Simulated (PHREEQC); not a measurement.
Part of a PHREEQC output (ion-association model, wateq4f.dat) (species under 1e-09 mol/kgw left out):

```
Initial solution 1.

-----------------------------Solution composition------------------------------

	Elements           Molality       Moles

	K                 6.000e-01   6.000e-01
	N(5)              1.100e-01   1.100e-01
	P                 2.000e-01   2.000e-01

----------------------------Description of solution----------------------------

                                       pH  =  11.345      Charge balance
                                       pe  =   4.000
                        Activity of water  =   0.985
                 Ionic strength (mol/kgw)  =   9.379e-01
                       Mass of water (kg)  =   1.000e+00
                 Total alkalinity (eq/kg)  =   2.900e-01
                       Temperature (°C)  =  25.00
                  Electrical balance (eq)  =  -1.273e-10
 Percent error, 100*(Cat-|An|)/(Cat+|An|)  =  -0.00
                               Iterations  =  10
                                  Total H  = 1.111299e+02
                                  Total O  = 5.663995e+01

----------------------------Distribution of species----------------------------

                                               Log       Log       Log    mole V
   Species          Molality    Activity  Molality  Activity     Gamma  cm³/mol

   OH-             3.733e-03   2.179e-03    -2.428    -2.662    -0.234     (0)
   H2O             5.551e+01   9.848e-01     1.744    -0.007     0.000     18.07
K             6.000e-01
   K+              5.827e-01   3.514e-01    -0.235    -0.454    -0.220     (0)
   KHPO4-          1.733e-02   1.141e-02    -1.761    -1.943    -0.182     (0)
N(5)          1.100e-01
   NO3-            1.100e-01   6.147e-02    -0.959    -1.211    -0.253     (0)
P             2.000e-01
   HPO4-2          9.639e-02   1.665e-02    -1.016    -1.779    -0.763     (0)
   PO4-3           8.627e-02   1.659e-03    -1.064    -2.780    -1.716     (0)
   KHPO4-          1.733e-02   1.141e-02    -1.761    -1.943    -0.182     (0)
   H2PO4-          1.843e-06   1.213e-06    -5.734    -5.916    -0.182     (0)

------------------------------Saturation indices-------------------------------

  Phase               SI** log IAP   log K(298 K,   1 atm)

  H2(g)           -30.69    -33.84   -3.15  H2
  H2O(g)           -1.52     -0.01    1.51  H2O
  O2(g)           -21.82    -24.72   -2.89  O2

**For a gas, SI = log10(fugacity). Fugacity = pressure * phi / 1 atm.
  For ideal gases, phi = 1.
```

What share of the K does its main species hold, and what mean charge does dissolved K carry?

K+ holds 97 % of the K; over all its species the charge per K is 0.94.

No solid was allowed to form. The ionic strength is past about 0.7 mol/kgw, beyond the range of this activity model, so the values are rough. Complexes and solids missing from the database can't appear. H3PO4, which wateq4f.dat lacks, is added to it with the constant of phreeqc.dat. Rows of some solids may be left out of the saturation table. The pe isn't typed and stays at its default of 4, so the indices of metals, sulfur and redox gases mean little.
